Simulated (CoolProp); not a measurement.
A single-stage vapour-compression cycle with the fluid: evaporating at 217.15 K (dew point), condensing at 259.15 K (bubble point), superheat 10 K, subcooling 5 K, compressor efficiency 0.7, no pressure losses. The same conditions are run with several fluids, on thermodynamics alone (safety and materials aside).

Model: reference Helmholtz-energy equation of state of each fluid (CH2F2 (R32): Tillner-Roth 1997; R143a: Lemmon and Jacobsen 2000; ethylene: Smukala 2000; R1234yf: Lemmon 2022; propane: Lemmon 2009; CH3F (R41): Lemmon 2006), in CoolProp.

```json
[
 {"fluid": "CH2F2 (R32)", "cooling COP": "3.00", "pressure ratio": "6.26", "discharge temperature (K)": "___", "refrigerating effect (kJ/kg)": "335", "volumetric capacity (kJ/m³)": "768"},
 {"fluid": "R143a", "cooling COP": "3.12", "pressure ratio": "5.96", "discharge temperature (K)": "302.8", "refrigerating effect (kJ/kg)": "191", "volumetric capacity (kJ/m³)": "574"},
 {"fluid": "ethylene", "cooling COP": "2.65", "pressure ratio": "___", "discharge temperature (K)": "___", "refrigerating effect (kJ/kg)": "305", "volumetric capacity (kJ/m³)": "4510"},
 {"fluid": "R1234yf", "cooling COP": "3.16", "pressure ratio": "7.17", "discharge temperature (K)": "___", "refrigerating effect (kJ/kg)": "157", "volumetric capacity (kJ/m³)": "___"},
 {"fluid": "propane", "cooling COP": "3.17", "pressure ratio": "5.75", "discharge temperature (K)": "306.8", "refrigerating effect (kJ/kg)": "369", "volumetric capacity (kJ/m³)": "462"},
 {"fluid": "CH3F (R41)", "cooling COP": "2.91", "pressure ratio": "___", "discharge temperature (K)": "352.2", "refrigerating effect (kJ/kg)": "___", "volumetric capacity (kJ/m³)": "2250"}
]
```

Problem. Complete the blanks.

Solution. 
- CH2F2 (R32), discharge temperature (K): 364.6
- ethylene, pressure ratio: 3.39
- ethylene, discharge temperature (K): 319.7
- R1234yf, discharge temperature (K): 291.4
- R1234yf, volumetric capacity (kJ/m³): 257
- CH3F (R41), pressure ratio: 4.53
- CH3F (R41), refrigerating effect (kJ/kg): 385
